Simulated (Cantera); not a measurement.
Cantera with NASA thermochemical tables; ideal gases at 1 bar, condensed phases pure. Values are per mole of reaction as written; species without (g) are pure solids or liquids, kept so even where they would boil at 1 bar. TiN: taken at fixed stoichiometry.

N2(g) + 2 TiCl4(g) ⇌ 4 Cl2(g) + 2 TiN

```csv
T (K),ΔH° (kJ),ΔS° (J/K),ΔG° (kJ),log10 K
773,…,…,…,…
823,…,…,…,…
873,852.5,52.8,806.5,-48.25
923,852.9,53.2,803.8,-45.49
973,853.3,53.6,801.1,-43.01
1023,853.7,54.0,798.5,-40.77
1073,854.1,54.4,795.8,-38.74
```

Question: Some entries are withheld; supply them.

Answer: 
- 773, ΔH° (kJ): 851.9
- 773, ΔS° (J/K): 52.0
- 773, ΔG° (kJ): 811.7
- 773, log10 K: -54.85
- 823, ΔH° (kJ): 852.2
- 823, ΔS° (J/K): 52.4
- 823, ΔG° (kJ): 809.1
- 823, log10 K: -51.35
